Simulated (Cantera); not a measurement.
An isothermal, constant-pressure homogeneous reactor starts with 0.769 % C2H6, 1.95 % O2, 97.3 % N2, at 1598 K and 2.50 bar.

Computed with Cantera and GRI-Mech 3.0 (53 species, 325 reactions). The temperature is held fixed by assumption; the heat of reaction is taken as removed at once.

One state of this run: x C2H6 = <1e-12; x O2 = 8.36e-10; x NO = 1.31e-5; x CO = 0.00825; x CH4 = 2.30e-12. x: mole fraction; the columns are a selection and need not sum to one.

Which value of t (s) does it belong to?
(A) 1.00e-6
(B) 0.000325
(C) 0.106
(D) 0.00224

C, 0.106
